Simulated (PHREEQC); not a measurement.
0.19 g of hydrous ferric oxide (600 m²/g; 0.2 weak and 0.005 strong sites per Fe, Dzombak-Morel constants, diffuse double layer) in 1 kg of water with 0.01 mol/kgw of an inert sodium salt and 0.00076 mmol/kgw CdCl2 and 0.0016 mmol/kgw Na2SO4, at 25 °C; the pH is set by adding NaOH or the inert anion's acid. O2 is buffered at 0.21 atm. CO2 from the air is kept out. Precipitation was switched off in this run.

All values are PHREEQC results (ion-association model, wateq4f.dat), not measurements.

| pH | Cd sorbed (%) | S sorbed (%) | surface charge σ (C/m²) |
|---|---|---|---|
| 4 | 0.0 | 100.0 | 0.215 |
| 4.38 | 0.0 | 99.9 | 0.172 |
| 4.75 | 0.1 | 99.7 | 0.134 |
| 5.12 | 0.6 | 99.2 | 0.103 |
| 5.5 | 2.7 | 97.6 | 0.076 |
| 5.88 | 11.6 | 91.7 | 0.055 |
| 6.25 | 37.7 | 74.6 | 0.039 |
| 6.62 | 73.8 | 41.9 | 0.027 |
| 7 | 93.5 | 13.7 | 0.017 |
| 7.38 | 98.7 | 3.2 | 0.010 |
| 7.75 | 99.7 | 0.7 | 0.005 |
| 8.12 | 100.0 | 0.1 | 0.000 |
| 8.5 | 100.0 | 0.0 | -0.005 |
| 8.88 | 100.0 | 0.0 | -0.011 |
| 9.25 | 100.0 | 0.0 | -0.018 |
| 9.62 | 100.0 | 0.0 | -0.027 |
| 10 | 100.0 | 0.0 | -0.040 |
